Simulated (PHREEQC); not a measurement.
Solution (25 °C): 0.034 mol HF, 0.0052 mol NH4F, 0.0079 mol (NH4)2SiF6 and 0.82 mol H3PO4 per kg of water. Closed to the air; pH follows from the charge balance.

Equilibrium calculation in PHREEQC: ion-association model, phreeqc.dat.

### Question
Give the saturation index SI = log(IAP/K) of SiO2(a) (SiO2), Quartz (SiO2), Chalcedony (SiO2), before anything precipitates. Which could form?

### Answer
SiO2(a) -4.86; Quartz -3.59; Chalcedony -4.02. All of them are undersaturated. (pH 1.15.)

SiF6-2 is the database's only silicon fluoride.

A positive SI says that a solid can form, not how fast.
